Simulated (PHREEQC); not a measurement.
PHREEQC input (ion-association model, phreeqc.dat):

```
SOLUTION 1
  temp 45
  units mmol/kgw
  pH 7 charge
  Cl 4.8
  Sr 2.4
  S(6) 2.4
  Na 4.8
END
```

Output (species under 1e-10 mol/kgw left out):

```
Initial solution 1.

-----------------------------Solution composition------------------------------

	Elements           Molality       Moles

	Cl                4.800e-03   4.800e-03
	Na                4.800e-03   4.800e-03
	S(6)              2.400e-03   2.400e-03
	Sr                2.400e-03   2.400e-03

----------------------------Description of solution----------------------------

                                       pH  =   6.732      Charge balance
                                       pe  =   4.000
    Specific Conductance (µS/cm,  45°C)  = 1541
                        Density (g/cm³)  =   0.99083
                               Volume (L)  =   1.00998
                        Activity of water  =   1.000
                 Ionic strength (mol/kgw)  =   1.279e-02
                       Mass of water (kg)  =   1.000e+00
                 Total alkalinity (eq/kg)  =   9.119e-19
                       Temperature (°C)  =  45.00
                  Electrical balance (eq)  =  -1.419e-16
 Percent error, 100*(Cat-|An|)/(Cat+|An|)  =  -0.00
                               Iterations  =   4
                                  Total H  = 1.110124e+02
                                  Total O  = 5.551582e+01

----------------------------Distribution of species----------------------------

                                               Log       Log       Log    mole V
   Species          Molality    Activity  Molality  Activity     Gamma  cm³/mol

   OH-             2.456e-07   2.174e-07    -6.610    -6.663    -0.053     -3.67
   H+              2.056e-07   1.855e-07    -6.687    -6.732    -0.045      0.00
   H2O             5.551e+01   9.998e-01     1.744    -0.000     0.000     18.19
Cl            4.800e-03
   Cl-             4.800e-03   4.254e-03    -2.319    -2.371    -0.052     18.37
Na            4.800e-03
   Na+             4.767e-03   4.240e-03    -2.322    -2.373    -0.051     -0.56
   NaSO4-          3.339e-05   2.978e-05    -4.476    -4.526    -0.050     13.44
S(6)          2.400e-03
   SO4-2           1.982e-03   1.244e-03    -2.703    -2.905    -0.202     16.34
   SrSO4           3.849e-04   3.860e-04    -3.415    -3.413     0.001     24.82
   NaSO4-          3.339e-05   2.978e-05    -4.476    -4.526    -0.050     13.44
   HSO4-           4.039e-08   3.586e-08    -7.394    -7.445    -0.052     41.25
Sr            2.400e-03
   Sr+2            2.015e-03   1.276e-03    -2.696    -2.894    -0.198    -17.95
   SrSO4           3.849e-04   3.860e-04    -3.415    -3.413     0.001     24.82
   SrOH+           3.962e-10   3.527e-10    -9.402    -9.453    -0.050     (0)

------------------------------Saturation indices-------------------------------

  Phase               SI** log IAP   log K(318 K,   1 atm)

  Celestite         0.97     -5.80   -6.77  SrSO4
  H2(g)           -21.56    -24.69   -3.13  H2
  H2O(g)           -1.03     -0.00    1.03  H2O
  Halite           -6.33     -4.74    1.59  NaCl
  O2(g)           -33.93    -36.94   -3.01  O2

**For a gas, SI = log10(fugacity). Fugacity = pressure * phi / 1 atm.
  For ideal gases, phi = 1.
```

No solid was allowed to form. Examples of supersaturated solids here: Celestite. Others may be too. Species that the database lacks are ignored. At this temperature some constants are extrapolated from 25 °C, and those without enthalpy data are left unchanged. Rows of some solids may be left out of the saturation table. The pe isn't typed and stays at its default of 4, so the indices of metals, sulfur and redox gases mean little. Solids whose constants lack an enthalpy keep their 25 °C log K in the table.
